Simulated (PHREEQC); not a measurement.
Predominance of Fe at 10 °C: total Fe 2e-06 mol/kgw, in an inert sodium salt; pH is set by adding NaOH or an inert acid, and the ionic strength runs from 0.10 to 0.60 mol/kgw over the map. No CO2 enters from the air. The second axis is log10 of total P in mol/kgw; Fe is present as Fe(3), under 0.21 atm of O2. The run lets Hematite, Strengite precipitate or redissolve, and no other solid.  Each point names the form that holds most of the Fe.

Model: ion-association model, wateq4f.dat, run in PHREEQC.

Question: Which form predominates at each of these points? (1) pH 1, log total P -4.95; (2) pH 1, log total P -5.78; (3) pH 1.75, log total P -2.03; (4) pH 1, log total P -2.45.

Answer: (1) Fe+3; (2) Fe+3; (3) FeH2PO4+2; (4) FeH2PO4+2.

Phases and species missing from the database can't appear, and slow reactions may keep a real system off this map. H3PO4, which wateq4f.dat lacks, is added to it with the constant of phreeqc.dat. Away from 25 °C the constants follow the database's enthalpies or fits; those with neither stay at their 25 °C values.
